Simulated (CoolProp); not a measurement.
A single-stage vapour-compression cycle with the fluid: evaporating at 230.15 K (dew point), condensing at 271.15 K (bubble point), superheat 5 K, subcooling 2 K, compressor efficiency 0.9, no pressure losses. The same conditions are run with several fluids, on thermodynamics alone (safety and materials aside).

Values from CoolProp's reference Helmholtz-energy equation of state of each fluid (n-perfluorobutane: Gao 2022; R1234ze(E): Thol 2016; R152A: Outcalt 1996; dimethyl ether: Wu 2011; R404A: Lemmon 2003; R134a: Tillner-Roth 1994). Blends and air are pseudo-pure fits.

```csv
fluid,cooling COP,pressure ratio,discharge temperature (K),refrigerating effect (kJ/kg),volumetric capacity (kJ/m³)
n-perfluorobutane,3.90,?,271.1,72.2,119
R1234ze(E),4.34,6.44,285.2,163,302
R152A,?,6.09,307.7,287,?
dimethyl ether,4.42,5.83,306.4,404,?
R404A,4.14,5.02,289.3,151,?
R134a,4.35,6.24,293.8,181,422
```

Q: Complete the blanks.

A: 
- n-perfluorobutane, pressure ratio: 7.54
- R152A, cooling COP: 4.39
- R152A, volumetric capacity (kJ/m³): 400
- dimethyl ether, volumetric capacity (kJ/m³): 414
- R404A, volumetric capacity (kJ/m³): 903

The compression ends wet for: n-perfluorobutane.
